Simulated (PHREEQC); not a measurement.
Solution A (39 mmol/kgw NH4HF2, 0.49 mmol/kgw H2SiF6 and 2.5 mmol/kgw H3PO4) is mixed with solution B (6.2 mmol/kgw NH4Cl, 1.2 mmol/kgw KOH and 13 mmol/kgw NaCl) at 40 °C; shares are by mass of water, 1 kg in all. O2 is buffered at 0.21 atm. The system is closed to CO2. Precipitation was switched off in this run.

Model: ion-association model, phreeqc.dat, run in PHREEQC.

```csv
share of solution B,pH,SiF6-2 (mol/kgw),HF (mol/kgw)
0,3.15,0.000490,0.0365
0.05,3.15,0.000465,0.0348
0.1,3.15,0.000441,0.0331
0.15,3.16,0.000416,0.0313
0.2,3.16,0.000392,0.0295
0.3,3.17,0.000343,0.0259
0.35,3.18,0.000318,0.0240
0.4,3.19,0.000294,0.0222
0.45,3.19,0.000269,?
0.5,3.20,0.000245,0.0184
0.55,3.21,0.000220,0.0165
0.6,3.22,0.000196,0.0146
0.65,?,0.000171,0.0127
0.7,3.26,0.000147,0.0107
0.8,3.32,9.80e-5,0.00672
0.85,3.38,7.34e-5,0.00472
0.9,3.48,4.80e-5,0.00273
0.95,3.79,?,0.000866
1,8.25,0,0
```

Problem. Complete the blanks.

Solution. 
- 0.45, HF (mol/kgw): 0.0203
- 0.65, pH: 3.24
- 0.95, SiF6-2 (mol/kgw): 3.99e-6

Species that the database lacks are ignored. Constants without temperature data keep their 25 °C values here. SiF6-2 is the database's only silicon fluoride.
